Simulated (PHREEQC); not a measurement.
A made-up water analysis in mmol/kgw, 20 °C, pH 6.75, pe 12: Na 3.83; K 1.26; Ca 2.99; Mg 5.25; Cl 11.1; S(6) 1.35; Alkalinity (meq/kgw) 7.64; Pb 0.00329; Si 0.00653; F 0.3; Ba 0.00331.

Na is adjusted to close the charge balance.
Valence states are taken as typed.

Equilibrium calculation in PHREEQC: ion-association model, wateq4f.dat.

* **ionic strength**: 0.0289 mol/kgw

| species | molality | activity | log γ |
|---|---|---|---|
| Cl- | 0.0111 | 0.00941 | -0.071 |
| HCO3- | 0.00726 | 0.00623 | -0.066 |
| Mg+2 | 0.00472 | 0.00261 | -0.257 |
| Na+ | 0.00396 | 0.00339 | -0.068 |
| Ca+2 | 0.00272 | 0.00148 | -0.264 |
| CO2 | 0.00265 | 0.00267 | 0.003 |
| K+ | 0.00126 | 0.00106 | -0.071 |
| SO4-2 | 0.000930 | 0.000499 | -0.270 |
| MgSO4 | 0.000266 | 0.000268 | 0.003 |
| F- | 0.000257 | 0.000217 | -0.072 |

This is a speciation only: nothing precipitates in the calculation. Saturation is exceeded, for instance for Fluorite, Barite; the values hold only as long as no solid forms. SiF6-2 is the database's only silicon fluoride.
